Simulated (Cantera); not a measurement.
Input: 1 mol Si, 0.72 mol Br2, held at 948.15 K and 9.50 mbar.

Equilibrium computed with Cantera from the NASA thermochemical tables; the gas is ideal and each condensed phase is pure. Candidate condensed phases: Br2, Si; 9 gas species. The tables' values for SiBr3 are old estimates; treat these amounts as uncertain. Equilibrium is a limit: real reactors are often held back by kinetics, nucleation or transport.

Base state: SiBr4 0.989, SiBr2 0.00669, SiBr3 0.00420 (mole fractions); condensed: Si(s).

**Question.** What changes in the equilibrium state with this change: temperature from 948.15 K to 1075 K?

**Answer.** 
```json
[
 {"species": "SiBr4", "before": "0.989", "after": "0.919"},
 {"species": "SiBr2", "before": "0.00669", "after": "0.0609"},
 {"species": "SiBr3", "before": "0.00420", "after": "0.0197"},
 {"species": "Br", "before": "1.23e-6", "after": "3.08e-5"},
 {"species": "Si(s), mol", "before": "0.638", "after": "0.627"}
]
```
